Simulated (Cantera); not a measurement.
Input (Python, Cantera) and output of one run.

```python
import numpy as np
import cantera as ct

gas_names = """
    HCL CL2 OH
""".split()
cond_names = """
    TiO(a) TiO(b) TiO(L) Ti(a) Ti(b) Ti(L)
""".split()


# ... load() reads the species with a 1 bar reference pressure and builds the phases ...
species = {s.name: s for s in load("nasa_gas.yaml", gas_names) + load("nasa_condensed.yaml", cond_names)}
# Each term lists the table entries of one substance; the one whose range holds T is used.
reactions = {
    '2 TiO + 2 HCl(g) = Cl2(g) + 2 Ti + 2 OH(g)':
        [(-2, ['TiO(a)', 'TiO(b)', 'TiO(L)']), (-2, ['HCL']), (1, ['CL2']), (2, ['Ti(a)', 'Ti(b)', 'Ti(L)']), (2, ['OH'])],
}


def pick(names, T):
    return next(species[n] for n in names if species[n].thermo.min_temp <= T <= species[n].thermo.max_temp)


results = []
for label, terms in reactions.items():
    print(label)
    print("     T/K   dH/kJ  dS/(J/K)   dG/kJ   log10 K")
    for T in [1325, 1475, 1625, 1775, 1925, 2075, 2225, 2375]:
        used = [(nu, pick(names, T)) for nu, names in terms]
        dH = sum(nu * s.thermo.h(T) for nu, s in used) / 1e6
        dS = sum(nu * s.thermo.s(T) for nu, s in used) / 1e3
        dG = dH - T * dS / 1e3
        logK = -dG * 1e6 / (ct.gas_constant * T * np.log(10))
        results.append((label, T, dH, dS, dG, logK, [s.name for _, s in used]))
        print(f"{T:8g} {dH:8.1f} {dS:8.1f} {dG:8.1f} {logK:8.2f}")
```

It prints:

```
2 TiO + 2 HCl(g) = Cl2(g) + 2 Ti + 2 OH(g)
     T/K   dH/kJ  dS/(J/K)   dG/kJ   log10 K
    1325   1334.5    194.6   1076.6   -42.44
    1475   1329.3    190.9   1047.7   -37.10
    1625   1324.0    187.5   1019.3   -32.76
    1775   1318.7    184.4    991.4   -29.17
    1925   1313.4    181.5    964.0   -26.16
    2075   1256.2    153.8    937.0   -23.59
    2225   1255.8    153.6    914.0   -21.46
    2375   1255.4    153.4    891.0   -19.59
```

Cantera with NASA thermochemical tables; ideal gases at 1 bar, condensed phases pure. TiO: taken at fixed stoichiometry. Condensed species are held in their standard states even where they would react or evaporate.
